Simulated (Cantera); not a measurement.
Standard-state values (1 bar) from the NASA 1993 polynomials, evaluated with Cantera. Values are per mole of reaction as written; species without (g) are pure solids or liquids, kept so even where they would boil at 1 bar.

Q: Between 300 and 1200 K, where is each reaction favourable under standard conditions?
- NO2(g) + Cr2N = 2 CrN + O2(g)

A: 
- NO2(g) + Cr2N = 2 CrN + O2(g): ΔG° is -136 kJ at 300 K and -122 kJ at 1200 K; it stays negative (K > 1). ΔH° is -139 kJ and ΔS° -15 J/K at 1200 K.
